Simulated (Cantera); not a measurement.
Reactions in the system Cl-H-Ti

Source: NASA polynomial tables (part measured, part estimated), evaluated in Cantera. Values are per mole of reaction as written; species without (g) are pure solids or liquids, kept so even where they would boil at 1 bar.

H2(g) + TiCl2 = 2 HCl(g) + Ti

| T (K) | ΔH° (kJ) | ΔS° (J/K) | ΔG° (kJ) | log10 K |
|---|---|---|---|---|
| 300 | 330.8 | 186.4 | 274.9 | -47.87 |
| 825 | 320.7 | 167.3 | 182.7 | -11.56 |
| 875 | 319.7 | 166.1 | 174.3 | -10.41 |
| 925 | 318.7 | 165.0 | 166.0 | -9.38 |
| 975 | 317.6 | 163.9 | 157.8 | -8.46 |
| 1025 | 316.6 | 162.9 | 149.7 | -7.63 |
